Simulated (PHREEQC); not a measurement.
Part of a PHREEQC output (ion-association model, phreeqc.dat) (species under 1e-09 mol/kgw left out):

```
Initial solution 1.

-----------------------------Solution composition------------------------------

	Elements           Molality       Moles

	S(6)              3.200e-03   3.200e-03

----------------------------Description of solution----------------------------

                                       pH  =   2.294      Charge balance
                                       pe  =   4.000
    Specific Conductance (µS/cm,  25°C)  = 2182
                        Density (g/cm³)  =   0.99729
                               Volume (L)  =   1.00304
                        Activity of water  =   1.000
                 Ionic strength (mol/kgw)  =   7.848e-03
                       Mass of water (kg)  =   1.000e+00
                 Total alkalinity (eq/kg)  =  -6.400e-03
                       Temperature (°C)  =  25.00
                  Electrical balance (eq)  =   1.757e-13
 Percent error, 100*(Cat-|An|)/(Cat+|An|)  =   0.00
                               Iterations  =   9
                                  Total H  = 1.110188e+02
                                  Total O  = 5.551902e+01

----------------------------Distribution of species----------------------------

                                               Log       Log       Log    mole V
   Species          Molality    Activity  Molality  Activity     Gamma  cm³/mol

   H+              5.524e-03   5.087e-03    -2.258    -2.294    -0.036      0.00
   H2O             5.551e+01   9.999e-01     1.744    -0.000     0.000     18.07
S(6)          3.200e-03
   SO4-2           2.324e-03   1.615e-03    -2.634    -2.792    -0.158     14.73
   HSO4-           8.762e-04   7.986e-04    -3.057    -3.098    -0.040     40.33

------------------------------Saturation indices-------------------------------

  Phase               SI** log IAP   log K(298 K,   1 atm)

  H2(g)           -12.64    -15.74   -3.10  H2
  H2O(g)           -1.50     -0.00    1.50  H2O
  O2(g)           -58.01    -60.91   -2.89  O2

**For a gas, SI = log10(fugacity). Fugacity = pressure * phi / 1 atm.
  For ideal gases, phi = 1.
```

Problem. What share of the S does its main species hold, and what mean charge does dissolved S carry?

Solution. SO4-2 holds 73 % of the S; over all its species the charge per S is -1.73.

Precipitation was switched off in this run. Species that the database lacks are ignored. Rows of some solids may be left out of the saturation table. The pe isn't typed and stays at its default of 4, so the indices of metals, sulfur and redox gases mean little.
